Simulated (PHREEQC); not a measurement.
Part of a PHREEQC output (ion-association model, wateq4f.dat) (species under 1e-09 mol/kgw left out):

```
Initial solution 1.

-----------------------------Solution composition------------------------------

	Elements           Molality       Moles

	C(4)              1.410e-02   1.410e-02  Equilibrium with CO2(g)
	K                 1.020e-02   1.020e-02
	Si                3.500e-03   3.500e-03

----------------------------Description of solution----------------------------

                                       pH  =   6.754      Charge balance
                                       pe  =   4.000
                        Activity of water  =   1.000
                 Ionic strength (mol/kgw)  =   1.020e-02
                       Mass of water (kg)  =   1.000e+00
                 Total alkalinity (eq/kg)  =   1.020e-02
                       Total CO2 (mol/kg)  =   1.410e-02
                       Temperature (°C)  =  20.00
                  Electrical balance (eq)  =  -4.502e-16
 Percent error, 100*(Cat-|An|)/(Cat+|An|)  =  -0.00
                               Iterations  =   5
                                  Total H  = 1.110366e+02
                                  Total O  = 5.555862e+01

----------------------------Distribution of species----------------------------

                                               Log       Log       Log    mole V
   Species          Molality    Activity  Molality  Activity     Gamma  cm³/mol

   H+              1.930e-07   1.763e-07    -6.714    -6.754    -0.039      0.00
   OH-             4.278e-08   3.850e-08    -7.369    -7.415    -0.046     (0)
   H2O             5.551e+01   9.995e-01     1.744    -0.000     0.000     18.05
C(4)          1.410e-02
   HCO3-           1.019e-02   9.223e-03    -1.992    -2.035    -0.043     (0)
   CO2             3.909e-03   3.919e-03    -2.408    -2.407     0.001     (0)
   CO3-2           3.285e-06   2.204e-06    -5.484    -5.657    -0.173     (0)
K             1.020e-02
   K+              1.020e-02   9.183e-03    -1.991    -2.037    -0.046     (0)
Si            3.500e-03
   H4SiO4          3.497e-03   3.506e-03    -2.456    -2.455     0.001     (0)
   H3SiO4-         2.718e-06   2.450e-06    -5.566    -5.611    -0.045     (0)

------------------------------Saturation indices-------------------------------

  Phase               SI** log IAP   log K(293 K,   1 atm)

  Chalcedony        1.16     -2.45   -3.61  SiO2
  CO2(g)           -1.00     -2.41   -1.41  CO2
  Cristobalite      1.20     -2.45   -3.66  SiO2
  H2(g)           -21.51    -24.64   -3.13  H2
  H2O(g)           -1.64     -0.00    1.64  H2O
  O2(g)           -41.90    -44.75   -2.85  O2
  Quartz            1.60     -2.45   -4.06  SiO2
  Silicagel         0.62     -2.45   -3.07  SiO2
  SiO2(a)           0.30     -2.45   -2.75  SiO2

**For a gas, SI = log10(fugacity). Fugacity = pressure * phi / 1 atm.
  For ideal gases, phi = 1.
```

**Question.** What share of the C does its main species hold, and what mean charge does dissolved C carry?

**Answer.** HCO3- holds 72 % of the C; over all its species the charge per C is -0.72.

Precipitation was switched off in this run. Examples of supersaturated solids here: SiO2(a), Quartz (slow to form). Others may be too. Rows of some solids may be left out of the saturation table. The pe isn't typed and stays at its default of 4, so the indices of metals, sulfur and redox gases mean little.
